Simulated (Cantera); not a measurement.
Feed: 1 mol acetone, 0.025 mol H₂O, held at 700 K and 293 Torr.

Method: chemical equilibrium by Gibbs-energy minimisation in Cantera with the NASA 1993 tables (ideal gas, pure condensed phases). Candidate condensed phases: C, C₆H₆, C₇H₈, C₈H₁₈, H₂O; 110 gas species. The feed counts by its element totals alone. Kinetics and transport are ignored.

Base state: CH₄ 0.319, H₂ 0.310, H₂O 0.309, CO₂ 0.0558, CO 0.00596 (mole fractions); condensed: C(graphite).

Task: What changes in the equilibrium state with this change: pressure from 293 Torr to 0.383 Torr?

Result: 
```
species            before    after
----------------  -------  -------
H₂                  0.310    0.773
CO                0.00596    0.152
CO₂                0.0558   0.0474
CH₄                 0.319  0.00259
H₂O                 0.309   0.0256
C(graphite), mol     2.08     2.24
```
